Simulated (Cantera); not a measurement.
A perfectly stirred reactor is fed with C2H6 : O2 : N2 = 0.0096 : 0.049 : 1 (molar parts), at 700000 Pa; it is held at 1200 K, and followed from long to short residence time.

Computed with Cantera and GRI-Mech 3.0 (53 species, 325 reactions). The temperature is held fixed by assumption; the heat of reaction is taken as removed at once.

### Question
What does this change do: pressure from 700000 Pa to 100000 Pa?

### Answer
```
quantity                 before     after
----------------------  -------  --------
x(C2H6) at τ = 8.40 s   2.07e-6   6.45e-7
x(O2) at τ = 8.40 s      0.0146    0.0145
x(NO2) at τ = 8.40 s    4.62e-8   1.72e-8
x(OH) at τ = 8.40 s     8.45e-7   1.83e-5
x(NO) at τ = 8.40 s     2.14e-8   5.37e-7
x(C2H6) at τ = 36.0 ms  7.83e-5   2.45e-5
x(O2) at τ = 36.0 ms     0.0175    0.0157
x(NO2) at τ = 36.0 ms   4.44e-9  8.50e-10
x(OH) at τ = 36.0 ms    4.17e-6   7.86e-5
x(NO) at τ = 36.0 ms    8.80e-9   1.51e-7
```

### Question
What does this change do: pressure from 700000 Pa to 200000 Pa?

### Answer
```json
[
 {"quantity": "x(C2H6) at τ = 8.40 s", "before": "2.07e-6", "after": "7.05e-7"},
 {"quantity": "x(O2) at τ = 8.40 s", "before": "0.0146", "after": "0.0145"},
 {"quantity": "x(NO2) at τ = 8.40 s", "before": "4.62e-8", "after": "3.48e-8"},
 {"quantity": "x(OH) at τ = 8.40 s", "before": "8.45e-7", "after": "8.67e-6"},
 {"quantity": "x(NO) at τ = 8.40 s", "before": "2.14e-8", "after": "3.20e-7"},
 {"quantity": "x(C2H6) at τ = 36.0 ms", "before": "7.83e-5", "after": "3.35e-5"},
 {"quantity": "x(O2) at τ = 36.0 ms", "before": "0.0175", "after": "0.0161"},
 {"quantity": "x(NO2) at τ = 36.0 ms", "before": "4.44e-9", "after": "1.76e-9"},
 {"quantity": "x(OH) at τ = 36.0 ms", "before": "4.17e-6", "after": "3.13e-5"},
 {"quantity": "x(NO) at τ = 36.0 ms", "before": "8.80e-9", "after": "5.97e-8"}
]
```
